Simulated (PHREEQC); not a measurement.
Solution A (0.0095 mol/kgw HF, 0.013 mol/kgw KF and 0.21 mol/kgw H2SO4) is mixed with solution B (2.7 mmol/kgw H3AsO3) at 25 °C; shares are by mass of water, 1 kg in all. No oxygen is let in. No CO2 enters from the air. Only these solids could form: Arsenolite.

The series has 21 steps of share of solution B, from 0 to 1.

The numbers come from PHREEQC with the ion-association model, wateq4f.dat.

Q: Between which two steps does the pH jump most, and from what to what?

A: Between share of solution B = 0.95 and 1: from 1.86 to 5.86.

wateq4f.dat counts part of the HF as a dimer, H2F2, which phreeqc.dat doesn't know; its constant is uncertain.
